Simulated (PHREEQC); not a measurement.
Predominance of Ag at 25 °C: total Ag 0.001 mol/kgw, in an inert sodium salt; pH is set by adding NaOH or an inert acid, and the ionic strength runs from 0.014 to 0.15 mol/kgw over the map. No CO2 enters from the air. The second axis is pe, inside the stability field of water, with full redox equilibrium. Solids allowed: Ag2O, AgMetal. Others were left out.  Each point names the form that holds most of the Ag.

Computed with PHREEQC (ion-association model, wateq4f.dat).

### Question
Which form predominates at each of these points? (1) pH 1, pe 13 (Eh 0.77 V); (2) pH 8, pe -3 (Eh -0.18 V); (3) pH 4, pe 12 (Eh 0.71 V); (4) pH 3, pe 2 (Eh 0.12 V).

### Answer
(1) Ag+; (2) AgMetal (solid); (3) Ag+; (4) AgMetal (solid).

Phases and species missing from the database can't appear, and slow reactions may keep a real system off this map.
